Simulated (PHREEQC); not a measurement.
Solution (25 °C): 0.6 mmol/kgw H2S, 1.7 mmol/kgw H3AsO3 and 7.5 mmol/kgw (NH4)2HPO4. Closed to the air; pH follows from the charge balance.

The numbers come from PHREEQC with the ion-association model, wateq4f.dat.

```csv
quantity,before,after
pH,7.88,7.96
ionic strength (mol/kgw),0.0210,0.0211
NH4+ (mol/kgw),0.0145,0.0143
H3AsO3 (mol/kgw),0.00132,0.00158
NH3 (mol/kgw),0.000541,0.000654
H2AsO3- (mol/kgw),8.18e-5,0.000119
SI of Arsenolite (As2O3),-4.37,-4.22
```

Task: What was changed between the two runs?
A) 0.00037 mol/kgw HF added
B) (NH4)2HPO4 from 0.0075 to 0.00675 mol/kgw
C) H2S replaced by Na2S at the same molality
D) (NH4)2HPO4 replaced by NH4Cl at the same molality
E) H2S left out

Result: E, H2S left out

This is a speciation only: nothing precipitates in the calculation. Some of these states are supersaturated (in Orpiment (slow to form), for instance). H3PO4, which wateq4f.dat lacks, is added to it with the constant of phreeqc.dat.
